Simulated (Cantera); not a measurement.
What does this Cantera script print?

```python
import numpy as np
import cantera as ct

gas = ct.Solution("gri30.yaml")
gas.TPX = 425, 26000, {'C2H4': 1, 'O2': 3.9, 'N2': 14.6}
inlet = ct.Reservoir(gas, clone=True)
gas.equilibrate("HP")  # start burning
reactor = ct.IdealGasConstPressureReactor(gas, energy="on", clone=False)
exhaust = ct.Reservoir(gas, clone=True)
tau = [0.17, 0.072, 0.031, 0.013, 0.0056, 0.0024, 0.001, 0.00044, 0.00019, 8.1e-05, 3.4e-05, 1.5e-05, 6.3e-06][0]
for a, b in ((inlet, reactor), (reactor, exhaust)):
    ct.MassFlowController(a, b, mdot=lambda t: reactor.mass / tau)
net = ct.ReactorNet([reactor])
show = ['C2H4', 'O2', 'H', 'H2', 'NO', 'HCO', 'CO']

rows = []
print(f"{'tau/s':>10s}{'T/K':>9s}" + "".join(f"{s:>11s}" for s in show))
for tau in [0.17, 0.072, 0.031, 0.013, 0.0056, 0.0024, 0.001, 0.00044, 0.00019, 8.1e-05, 3.4e-05, 1.5e-05, 6.3e-06]:
    net.initial_time = 0.0
    net.advance(30 * tau)
    before = gas.X
    net.advance(40 * tau)
    drift = np.max(np.abs(gas.X - before) / (gas.X + 1e-9))
    rows.append([gas.T, *gas[show].X, drift])
    print(f"{tau:10.3e}{gas.T:9.1f}" + "".join(f"{x:11.3e}" for x in gas[show].X))
```

Result:

```
     tau/s      T/K       C2H4         O2          H         H2         NO        HCO         CO
 1.700e-01   2140.5  1.817e-06  4.777e-02  7.314e-04  1.593e-03  1.315e-03  3.599e-08  7.930e-03
 7.200e-02   2103.5  3.313e-06  4.918e-02  1.292e-03  2.246e-03  7.185e-04  9.055e-08  1.078e-02
 3.100e-02   2051.2  5.851e-06  5.085e-02  2.323e-03  3.160e-03  3.494e-04  2.215e-07  1.441e-02
 1.300e-02   1984.6  1.079e-05  5.272e-02  4.042e-03  4.297e-03  1.579e-04  5.421e-07  1.848e-02
 5.600e-03   1913.0  2.056e-05  5.458e-02  6.367e-03  5.451e-03  7.962e-05  1.253e-06  2.229e-02
 2.400e-03   1839.6  4.203e-05  5.660e-02  9.104e-03  6.509e-03  4.539e-05  2.849e-06  2.596e-02
 1.000e-03   1766.7  9.617e-05  5.938e-02  1.161e-02  7.363e-03  2.651e-05  6.670e-06  3.035e-02
 4.400e-04   1699.6  2.368e-04  6.398e-02  1.251e-02  7.958e-03  1.515e-05  1.535e-05  3.697e-02
 1.900e-04   1610.1  8.171e-04  7.488e-02  1.017e-02  9.054e-03  6.780e-06  3.958e-05  4.997e-02
 8.100e-05    425.0  5.128e-02  2.000e-01  3.877e-27  4.977e-17  3.292e-21  1.475e-27  1.956e-16
 3.400e-05    425.0  5.128e-02  2.000e-01  5.110e-30  7.988e-20  5.283e-24  1.940e-30  3.139e-19
 1.500e-05    425.0  5.128e-02  2.000e-01  3.139e-31  5.046e-21  3.337e-25  1.192e-31  1.983e-20
 6.300e-06    425.0  5.128e-02  2.000e-01  1.962e-32  3.187e-22  2.108e-26  7.444e-33  1.253e-21
```

Computed with Cantera and GRI-Mech 3.0 (53 species, 325 reactions). GRI-Mech 3.0 was tuned for natural gas; its chemistry of ethylene as a main component is partial and can be far from experiment.
